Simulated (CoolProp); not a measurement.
A simple Rankine cycle with isopentane: condensing at 302.15 K, boiler at 0.552 MPa, turbine inlet 363.1 K, turbine efficiency 0.6, pump efficiency 0.8, no recuperator. Each further row changes one setting.

Model: reference Helmholtz-energy equation of state, Lemmon 2006, in CoolProp. It is a short technical equation, of lower accuracy than the large ones.

| case | thermal efficiency (%) | net work (kJ/kg) | heat in (kJ/kg) | turbine exit temperature (K) | volume ratio over the turbine |
|---|---|---|---|---|---|
| as stated | 8.1 | 35.2 | 438 | 335.7 | 5.45 |
| turbine inlet 383.1 K | 7.9 | 38.0 | 481 | 356.8 | 5.36 |
| condensing temperature 294.15 K | 9.0 | 41.2 | 456 | 331.8 | 7.20 |
| boiler pressure 0.386 MPa | 6.5 | 28.8 | 445 | 342.9 | 3.70 |
| turbine efficiency 0.5 | 6.7 | 29.2 | 438 | 338.9 | 5.51 |
